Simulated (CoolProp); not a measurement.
A single-stage vapour-compression cycle with the fluid: evaporating at 232.15 K (dew point), condensing at 297.15 K (bubble point), superheat 8 K, subcooling 2 K, compressor efficiency 0.8, no pressure losses. The same conditions are run with several fluids, on thermodynamics alone (safety and materials aside).

Model: reference Helmholtz-energy equation of state of each fluid (R22: Kamei 1995; 1-butene: Lemmon 2005; trans-2-butene: Lemmon 2005; R1234yf: Lemmon 2022; R134a: Tillner-Roth 1994; R227EA: Lemmon 2016), in CoolProp.

### Question
Rank R22, 1-butene, trans-2-butene, R1234yf, R134a, R227EA by cooling COP, highest first.

### Answer
trans-2-butene (2.28), 1-butene (2.26), R22 (2.17), R134a (2.15), R1234yf (2.04), R227EA (1.93)

| fluid | pressure ratio | discharge temperature (K) | refrigerating effect (kJ/kg) | volumetric capacity (kJ/m³) |
|---|---|---|---|---|
| R22 | 10.1 | 367.0 | 166 | 745 |
| 1-butene | 13.9 | 334.3 | 298 | 175 |
| trans-2-butene | 15.5 | 334.8 | 314 | 130 |
| R1234yf | 11.2 | 315.4 | 113 | 392 |
| R134a | 13.3 | 334.5 | 149 | 379 |
| R227EA | 14.5 | 302.1 | 78.3 | 207 |
